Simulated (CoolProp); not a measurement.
A single-stage vapour-compression cycle with the fluid: evaporating at 205.15 K (dew point), condensing at 272.15 K (bubble point), superheat 8 K, subcooling 0 K, compressor efficiency 0.85, no pressure losses. The same conditions are run with several fluids, on thermodynamics alone (safety and materials aside).

The numbers come from the reference Helmholtz-energy equation of state of each fluid (CH2F2 (R32): Tillner-Roth 1997; R1234yf: Lemmon 2022; ethane: Bücker 2006; R1123: Akasaka 2020; R115: Lemmon 2016) in CoolProp.

Q: Rank CH2F2 (R32), R1234yf, ethane, R1123, R115 by cooling COP, highest first.

A: R1234yf (1.89), CH2F2 (R32) (1.86), R1123 (1.83), R115 (1.77), ethane (1.69)

```json
[
 {"fluid": "CH2F2 (R32)", "pressure ratio": "19.3", "discharge temperature (K)": "405.9", "refrigerating effect (kJ/kg)": "296", "volumetric capacity (kJ/m³)": "361"},
 {"fluid": "R1234yf", "pressure ratio": "24.0", "discharge temperature (K)": "300.6", "refrigerating effect (kJ/kg)": "125", "volumetric capacity (kJ/m³)": "103"},
 {"fluid": "ethane", "pressure ratio": "8.55", "discharge temperature (K)": "331.4", "refrigerating effect (kJ/kg)": "279", "volumetric capacity (kJ/m³)": "1370"},
 {"fluid": "R1123", "pressure ratio": "14.9", "discharge temperature (K)": "325.0", "refrigerating effect (kJ/kg)": "145", "volumetric capacity (kJ/m³)": "486"},
 {"fluid": "R115", "pressure ratio": "18.9", "discharge temperature (K)": "287.2", "refrigerating effect (kJ/kg)": "76.8", "volumetric capacity (kJ/m³)": "153"}
]
```
